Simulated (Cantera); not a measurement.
## Premixed flame

A freely propagating, adiabatic, planar premixed flame of 10.0 % C2H4, 21.4 % O2, 68.6 % N2, equivalence ratio 1.4, unburnt at 625 K and 5.00 bar; mixture-averaged transport, grid criteria slope 0.08 and curve 0.16, no radiation.

Detailed kinetics in Cantera: GRI-Mech 3.0 (53 species, 325 reactions). GRI-Mech 3.0 was tuned for natural gas; its chemistry of ethylene as a main component is partial and can be far from experiment. Burning velocities carry a grid error of a few per cent, more on coarse grids.

```csv
z (mm),T (K),u (m/s),x C2H4,x O2,x NO,x H,x N2O,x CO
-0.132,625,2.68,0.0999,0.214,<1e-8,<1e-8,<1e-8,6.20e-7
-0.0881,625,2.68,0.0998,0.214,<1e-8,<1e-8,<1e-8,1.60e-5
-0.0661,627,2.69,0.0996,0.213,<1e-8,<1e-8,<1e-8,7.47e-5
-0.0441,641,2.77,0.0986,0.211,2.66e-8,2.13e-8,<1e-8,0.000786
-0.0220,861,3.81,0.0880,0.189,7.56e-7,2.84e-5,<1e-8,0.0133
-0.0110,1283,5.81,0.0619,0.146,3.69e-6,0.000657,1.68e-8,0.0436
0,1753,8.17,0.0262,0.0930,1.14e-5,0.00291,5.24e-8,0.0874
0.0110,2089,9.92,0.00559,0.0522,2.80e-5,0.00627,8.84e-8,0.121
0.0220,2283,10.9,0.000619,0.0277,5.42e-5,0.00952,1.08e-7,0.136
0.0441,2410,11.5,2.45e-6,0.00879,0.000110,0.0133,1.28e-7,0.134
0.0881,2461,11.7,<1e-8,0.00306,0.000158,0.0138,1.18e-7,0.123
0.176,2509,11.8,<1e-8,0.00189,0.000183,0.0114,1.07e-7,0.120
0.352,2558,12.0,<1e-8,0.00113,0.000205,0.00839,1.00e-7,0.120
```
x: mole fraction of selected species; z is measured from the peak of heat release.

```json
{
 "laminar_burning_velocity": "268 cm/s",
 "thermal_thickness": "0.0441 mm",
 "peak x(H)": "0.0141",
 "peak x(CO)": "0.138",
 "grid_points": "152"
}
```
